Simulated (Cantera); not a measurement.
Cantera with NASA thermochemical tables; ideal gases at 1 bar, condensed phases pure. Values are per mole of reaction as written; species without (g) are pure solids or liquids, kept so even where they would boil at 1 bar. ZrN: taken at fixed stoichiometry.

Problem. Between 300 and 2748 K, where is each reaction favourable under standard conditions?
- Zr + NO₂(g) ⇌ 2 O(g) + ZrN

Solution. 
- Zr + NO₂(g) ⇌ 2 O(g) + ZrN: ΔG° is 74 kJ at 300 K and -173 kJ at 2748 K; it changes sign between 300 and 1948 K. ΔH° is 100 kJ and ΔS° 99 J/K at 2748 K.
